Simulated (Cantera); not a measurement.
Standard-state values (1 bar) from the NASA 1993 polynomials, evaluated with Cantera. Values are per mole of reaction as written; species without (g) are pure solids or liquids, kept so even where they would boil at 1 bar.

Problem. Between 475 and 1000 K, where is each reaction favourable under standard conditions?
- N(g) + 3 Hg(g) + 3 OH(g) ⇌ 3 HgO + NH₃(g)

Solution. 
- N(g) + 3 Hg(g) + 3 OH(g) ⇌ 3 HgO + NH₃(g): ΔG° is -701 kJ at 475 K and -278 kJ at 1000 K; it stays negative (K > 1). ΔH° is -1068 kJ and ΔS° -790 J/K at 1000 K.
